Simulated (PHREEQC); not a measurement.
Predominance of Pb at 25 °C: total Pb 4e-06 mol/kgw, in an inert sodium salt; pH is set by adding NaOH or an inert acid, and the ionic strength runs from 0.010 to 0.33 mol/kgw over the map. No CO2 enters from the air. The second axis is log10 of total P in mol/kgw; Pb is present as Pb, under 0.21 atm of O2. Only these solids could form: Litharge, Hxypyromorphite.  Each point names the form that holds most of the Pb.

Computed with PHREEQC (ion-association model, wateq4f.dat).

```
log total P | pH from 1 to 9 in steps of 0.67
  -1.2 | AAAAAABBBBBBB
  -1.7 | AAAAAABBBBBBB
  -2.2 | AAAAAABBBBBBB
  -2.7 | AAAAAABBBBBBB
  -3.2 | AAAAAAABBBBBB
  -3.7 | AAAAAAABBBBBB
  -4.2 | AAAAAAABBBBBB
  -4.7 | AAAAAAABBBBBB
  -5.2 | AAAAAAAABBBBB
  -5.7 | AAAAAAAABBBBB
  -6.2 | AAAAAAAAAAACC
  -6.7 | AAAAAAAAAAACC
  -7.2 | AAAAAAAAAAACC
```

Key: A = Pb+2, B = Hxypyromorphite (solid), C = PbOH+.

Phases and species missing from the database can't appear, and slow reactions may keep a real system off this map. H3PO4, which wateq4f.dat lacks, is added to it with the constant of phreeqc.dat. The database has no phosphate complexes of Pb.
